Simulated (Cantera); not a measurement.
Standard-state values (1 bar) from the NASA 1993 polynomials, evaluated with Cantera. Values are per mole of reaction as written; species without (g) are pure solids or liquids, kept so even where they would boil at 1 bar.

Zr + H₂O₂(g) ⇌ H₂(g) + ZrO₂(g)

| T (K) | ΔH° (kJ) | ΔS° (J/K) | ΔG° (kJ) | log10 K | condensed phases |
|---|---|---|---|---|---|
| 300 | -149.9 | 131.1 | -189.2 | 32.94 | Zr(α) |
| 1075 | -149.9 | 133.2 | -293.1 | 14.24 | Zr(α) |
| 1100 | [?] | [?] | [?] | [?] | Zr(α) |
| 1125 | -150.4 | 132.8 | -299.8 | 13.92 | Zr(α) |
| 1150 | [?] | [?] | [?] | [?] | Zr(β) |
| 1175 | -154.7 | 128.9 | -306.3 | 13.61 | Zr(β) |
| 1200 | -154.9 | 128.8 | -309.5 | 13.47 | Zr(β) |
| 1225 | -155.1 | 128.7 | -312.7 | 13.33 | Zr(β) |
| 1250 | -155.2 | 128.5 | -315.9 | 13.20 | Zr(β) |
| 1275 | [?] | [?] | [?] | [?] | Zr(β) |

Task: Complete the blanks.

Result: 
- 1100, ΔH° (kJ): -150.2
- 1100, ΔS° (J/K): 133.0
- 1100, ΔG° (kJ): -296.4
- 1100, log10 K: 14.08
- 1150, ΔH° (kJ): -154.6
- 1150, ΔS° (J/K): 129.1
- 1150, ΔG° (kJ): -303.0
- 1150, log10 K: 13.76
- 1275, ΔH° (kJ): -155.4
- 1275, ΔS° (J/K): 128.4
- 1275, ΔG° (kJ): -319.1
- 1275, log10 K: 13.07
